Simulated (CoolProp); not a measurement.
A simple Rankine cycle with R1234ze(Z): condensing at 301.15 K, boiler at 2.35 MPa, turbine inlet 405.9 K, turbine efficiency 0.7, pump efficiency 0.8, no recuperator. Each further row changes one setting.

The numbers come from the reference Helmholtz-energy equation of state, Akasaka 2019 in CoolProp.

```
case                             thermal efficiency (%)  net work (kJ/kg)  heat in (kJ/kg)  turbine exit temperature (K)  volume ratio over the turbine
-------------------------------  ----------------------  ----------------  ---------------  ----------------------------  -----------------------------
as stated                                          13.0               ___              261                         326.4                            ___
turbine inlet 425.9 K                               ___              38.6              291                         353.3                            ___
condensing temperature 293.15 K                    14.0              37.9              271                         320.5                            ___
boiler pressure 1.65 MPa                           11.9               ___              280                           ___                            ___
turbine efficiency 0.6                             11.0              28.7              261                         331.9                           15.2
```

Q: Fill in the missing entries.

A: 
- as stated, net work (kJ/kg): 33.9
- as stated, volume ratio over the turbine: 14.9
- turbine inlet 425.9 K, thermal efficiency (%): 13.2
- turbine inlet 425.9 K, volume ratio over the turbine: 13.5
- condensing temperature 293.15 K, volume ratio over the turbine: 19.5
- boiler pressure 1.65 MPa, net work (kJ/kg): 33.2
- boiler pressure 1.65 MPa, turbine exit temperature (K): 346.8
- boiler pressure 1.65 MPa, volume ratio over the turbine: 9.02
